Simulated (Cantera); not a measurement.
Feed: 1 mol Ti, 61 mol N2, 27 mol H2, held at 1877 °C and 13.3 mbar.

Equilibrium computed with Cantera from the NASA thermochemical tables; the gas is ideal and each condensed phase is pure. Candidate condensed phases: Ti, TiN; 10 gas species. TiN: taken at fixed stoichiometry. Equilibrium is a limit: real reactors are often held back by kinetics, nucleation or transport.

Question: What is the equilibrium state?

Answer: 
```json
{
  "x(N2)": "0.685",
  "x(H2)": "0.296",
  "x(H)": "0.0199",
  "x(Ti)": "2.70e-5",
  "n(TiN(s))": "0.998 mol",
  "gas_amount": "88.38 mol",
  "log10 activity of Ti(l) (absent)": "-2.23"
}
```
